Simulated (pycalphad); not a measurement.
Computed with pycalphad from the COST 507 light-alloy database (1999), at 1 atm. The data set is of 1999 and partly superseded. Amounts are mole fractions of atoms.

Question: Give the equilibrium state of Al-0.4012N (wt.%) at 1450 K.

Answer: 
```
T = 1450.00 K, P = 101325 Pa, N = 1 mol of atoms
G = -80456 J/mol, H = 42512 J/mol, S = 84.81 J/(mol K)  (SER reference)
chemical potentials (J/mol): Al -78633, N -315313
phase             fraction      x(Al)       x(N)
LIQUID              0.9859     0.9993   0.000684
ALN                 0.0141     0.5000     0.5000
```

Question: Give the equilibrium state of Al-0.4012N (wt.%) at 890 K.

Answer: 
```
T = 890.00 K, P = 101325 Pa, N = 1 mol of atoms
G = -37432 J/mol, H = 14166 J/mol, S = 57.97 J/(mol K)  (SER reference)
chemical potentials (J/mol): Al -35276, N -315276
phase             fraction      x(Al)       x(N)
FCC_A1              0.9846     1.0000      1e-14
ALN                 0.0154     0.5000     0.5000
```

Database names, with the compositions (at.%) that they take in these runs: ALN: Al 50 N 50. FCC_A1 is fcc.
